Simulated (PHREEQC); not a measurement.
NaOH is added in steps, without added water, to 1 kg of water holding 0.078 mol MnSO4, 0.00039 mol MgSO4, 0.019 mol H2SO4 and 0.0056 mol NaCl, at 25 °C. No oxygen is let in. CO2 from the air is kept out. Precipitation was switched off in this run.

Base run: PHREEQC, ion-association model, wateq4f.dat. Each further column changes one thing. The table gives HSO4- (mol/kgw).

```
NaOH added (mol)      base  Davies equation for every ion  Debye-Hückel limiting law
----------------  --------  -----------------------------  -------------------------
0                   0.0218                         0.0215                        [?]
0.015               0.0137                         0.0136                    0.00795
0.03               0.00497                        0.00492                        [?]
0.045             1.39e-10                       1.35e-10                        [?]
0.055             5.10e-11                       4.96e-11                        [?]
0.07              2.24e-11                       2.19e-11                   6.74e-12
0.085             1.26e-11                       1.25e-11                   4.16e-12
0.1               8.20e-12                       8.23e-12                        [?]
```

**Question.** Some entries are withheld; supply them.

**Answer.** 
- 0, Debye-Hückel limiting law: 0.0130
- 0.03, Debye-Hückel limiting law: 0.00279
- 0.045, Debye-Hückel limiting law: 3.72e-11
- 0.055, Debye-Hückel limiting law: 1.42e-11
- 0.1, Debye-Hückel limiting law: 2.94e-12

In at least one series the solution becomes supersaturated in solids that the run did not let form, among them Brucite, Pyrochroite.
